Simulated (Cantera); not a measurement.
Feed: 1 mol Ti(OiPr)4, 2 mol O2, 340 mol H2, 12 mol N2, at 1623 K and 1000 Pa.

Cantera equilibrium calculation (NASA polynomials, part measured and part estimated; ideal gas, pure solids and liquids). Candidate condensed phases: C, C6H6, C7H8, C8H18, H2O, Ti, TiC, TiN, TiO, TiO2, Ti2O3, Ti3O5, Ti4O7; 139 gas species. The feed counts by its element totals alone. TiC: taken at fixed stoichiometry. Kinetics and transport are ignored.

Base state: H2 0.946, N2 0.0319, CO 0.0214, H 0.000672, HCN 0.000409, C2H2 (acetylene) 3.30e-5, CH4 1.33e-5 (mole fractions); condensed: C(graphite) + TiC(s).

**Question.** What changes in the equilibrium state with this change: Ti(OiPr)4 replaced by Ti?

**Answer.** 
| species | before | after |
|---|---|---|
| H2 | 0.946 | 0.959 |
| N2 | 0.0319 | 0.0341 |
| H2O | 1.53e-7 | 0.00663 |
| CO | 0.0214 | 0 |
| HCN | 0.000409 | 0 |
| C2H2 (acetylene) | 3.30e-5 | 0 |
| CH4 | 1.33e-5 | 0 |
| C(graphite), mol | 2.81 | 0 |
| TiC(s), mol | 1.00 | 0 |
| Ti3O5(s), mol | 0 | 0.333 |
